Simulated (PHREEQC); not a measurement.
PHREEQC input (ion-association model, phreeqc.dat):

```
SOLUTION 1
  temp 25
  units mol/kgw
  pH 7 charge
  S(-2) 0.0038
  N(-3) 0.0038
END
```

Output (species under 1e-10 mol/kgw left out):

```
Initial solution 1.

-----------------------------Solution composition------------------------------

	Elements           Molality       Moles

	N(-3)             3.800e-03   3.800e-03
	S(-2)             3.800e-03   3.800e-03

----------------------------Description of solution----------------------------

                                       pH  =   8.092      Charge balance
                                       pe  =   4.000
    Specific Conductance (µS/cm,  25°C)  = 475
                        Density (g/cm³)  =   0.99709
                               Volume (L)  =   1.00312
                        Activity of water  =   1.000
                 Ionic strength (mol/kgw)  =   3.565e-03
                       Mass of water (kg)  =   1.000e+00
                 Total alkalinity (eq/kg)  =   3.800e-03
                       Temperature (°C)  =  25.00
                  Electrical balance (eq)  =  -4.063e-13
 Percent error, 100*(Cat-|An|)/(Cat+|An|)  =  -0.00
                               Iterations  =   5
                                  Total H  = 1.110314e+02
                                  Total O  = 5.550622e+01

----------------------------Distribution of species----------------------------

                                               Log       Log       Log    mole V
   Species          Molality    Activity  Molality  Activity     Gamma  cm³/mol

   OH-             1.335e-06   1.250e-06    -5.874    -5.903    -0.028     -4.08
   H+              8.591e-09   8.094e-09    -8.066    -8.092    -0.026      0.00
   H2O             5.551e+01   9.999e-01     1.744    -0.000     0.000     18.07
N(-3)         3.800e-03
   NH4+            3.565e-03   3.335e-03    -2.448    -2.477    -0.029     17.99
   NH3             2.346e-04   2.348e-04    -3.630    -3.629     0.000     24.42
S(-2)         3.800e-03
   HS-             3.564e-03   3.338e-03    -2.448    -2.477    -0.028     20.63
   H2S             2.360e-04   2.362e-04    -3.627    -3.627     0.000     37.16
   S-2             6.430e-08   4.981e-08    -7.192    -7.303    -0.111     (0)

------------------------------Saturation indices-------------------------------

  Phase               SI** log IAP   log K(298 K,   1 atm)

  H2(g)           -24.23    -27.33   -3.10  H2
  H2O(g)           -1.50     -0.00    1.50  H2O
  H2S(g)           -2.58    -10.57   -7.99  H2S
  NH3(g)           -5.43     -3.63    1.80  NH3
  O2(g)           -34.82    -37.71   -2.89  O2
  Sulfur           15.67     20.56    4.88  S

**For a gas, SI = log10(fugacity). Fugacity = pressure * phi / 1 atm.
  For ideal gases, phi = 1.
```

No solid was allowed to form. Rows of some solids may be left out of the saturation table. The pe isn't typed and stays at its default of 4, so the indices of metals, sulfur and redox gases mean little.
